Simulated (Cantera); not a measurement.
Feed: 1 mol CHF₃, 0.027 mol HCl, 0.071 mol H₂, 0.075 mol F₂, held at 2725 K and 0.00975 Torr.

These are equilibrium values from Cantera (NASA tables, ideal gas, pure condensed phases), not measurements of a reactor. Candidate condensed phases: C, C₆H₆, C₇H₈, C₈H₁₈; 118 gas species. Rates play no part.

Base state: F 0.597, H 0.167, HF 0.0933, C 0.0749, C₃ 0.0380, CF 0.0126, C₂ 0.0107, Cl 0.00602 (mole fractions); condensed: gas only.

**Question.** What changes in the equilibrium state with this change: H₂ from 0.071 to 3.4 mol?

**Answer.** 
```json
[
 {"species": "H", "before": "0.167", "after": "0.631"},
 {"species": "F", "before": "0.597", "after": "0.187"},
 {"species": "HF", "before": "0.0933", "after": "0.110"},
 {"species": "C₃", "before": "0.0380", "after": "0.0111"},
 {"species": "CF", "before": "0.0126", "after": "0.00261"},
 {"species": "C₂", "before": "0.0107", "after": "0.00468"},
 {"species": "C", "before": "0.0749", "after": "0.0496"},
 {"species": "CF₂", "before": "4.25e-5", "after": "2.76e-6"},
 {"species": "H₂", "before": "9.35e-5", "after": "0.00133"}
]
```

**Question.** What changes in the equilibrium state with this change: CHF₃ replaced by CH₃Cl?

**Answer.** 
```json
[
 {"species": "H", "before": "0.167", "after": "0.636"},
 {"species": "Cl", "before": "0.00602", "after": "0.210"},
 {"species": "C", "before": "0.0749", "after": "0.0739"},
 {"species": "F", "before": "0.597", "after": "0.0191"},
 {"species": "CF", "before": "0.0126", "after": "0.000397"},
 {"species": "HF", "before": "0.0933", "after": "0.0113"},
 {"species": "C₃", "before": "0.0380", "after": "0.0365"},
 {"species": "C₂", "before": "0.0107", "after": "0.0104"},
 {"species": "CF₂", "before": "4.25e-5", "after": "4.28e-8"},
 {"species": "HCl", "before": "4.85e-6", "after": "0.000643"},
 {"species": "H₂", "before": "9.35e-5", "after": "0.00135"},
 {"species": "C₂H", "before": "5.64e-5", "after": "0.000209"}
]
```
